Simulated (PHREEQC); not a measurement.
Part of a PHREEQC output (ion-association model, phreeqc.dat) (species under 1e-09 mol/kgw left out):

```
Initial solution 1.

-----------------------------Solution composition------------------------------

	Elements           Molality       Moles

	Cu(2)             1.000e-03   1.000e-03
	Na                3.800e-03   3.800e-03
	S(6)              2.998e-03   2.998e-03

----------------------------Description of solution----------------------------

                                       pH  =   3.818      Charge balance
                                       pe  =   4.000
    Specific Conductance (µS/cm,  25°C)  = 691
                        Density (g/cm³)  =   0.99787
                               Volume (L)  =   1.00258
                        Activity of water  =   1.000
                 Ionic strength (mol/kgw)  =   9.047e-03
                       Mass of water (kg)  =   1.000e+00
                 Total alkalinity (eq/kg)  =  -1.960e-04
                       Temperature (°C)  =  25.00
                           Pressure (atm)  = 10.00
                  Electrical balance (eq)  =   1.778e-16
 Percent error, 100*(Cat-|An|)/(Cat+|An|)  =   0.00
                               Iterations  =  12
                                  Total H  = 1.110126e+02
                                  Total O  = 5.551821e+01

----------------------------Distribution of species----------------------------

                                               Log       Log       Log    mole V
   Species          Molality    Activity  Molality  Activity     Gamma  cm³/mol

   H+              1.661e-04   1.522e-04    -3.780    -3.818    -0.038      0.00
   H2O             5.551e+01   9.999e-01     1.744    -0.000     0.000     18.06
Cu(2)         1.000e-03
   Cu+2            7.956e-04   5.462e-04    -3.099    -3.263    -0.163    -26.33
   CuSO4           2.043e-04   2.048e-04    -3.690    -3.689     0.001     13.09
   CuOH+           3.951e-08   3.577e-08    -7.403    -7.446    -0.043     (0)
Na            3.800e-03
   Na+             3.765e-03   3.416e-03    -2.424    -2.466    -0.042     -1.36
   NaSO4-          3.489e-05   3.171e-05    -4.457    -4.499    -0.041     14.22
S(6)          2.998e-03
   SO4-2           2.729e-03   1.853e-03    -2.564    -2.732    -0.168     14.71
   CuSO4           2.043e-04   2.048e-04    -3.690    -3.689     0.001     13.09
   NaSO4-          3.489e-05   3.171e-05    -4.457    -4.499    -0.041     14.22
   HSO4-           2.998e-05   2.716e-05    -4.523    -4.566    -0.043     40.32

------------------------------Saturation indices-------------------------------

  Phase               SI** log IAP   log K(298 K,  10 atm)

  H2(g)           -15.68    -18.79   -3.11  H2
  H2O(g)           -1.50     -0.00    1.50  H2O
  O2(g)           -51.91    -54.81   -2.90  O2

**For a gas, SI = log10(fugacity). Fugacity = pressure * phi / 1 atm.
  For ideal gases, phi = 1.
```

What share of the S does its main species hold, and what mean charge does dissolved S carry?

SO4-2 holds 91 % of the S; over all its species the charge per S is -1.84.

No solid was allowed to form. Complexes and solids missing from the database can't appear. Rows of some solids may be left out of the saturation table. The pe isn't typed and stays at its default of 4, so the indices of metals, sulfur and redox gases mean little.
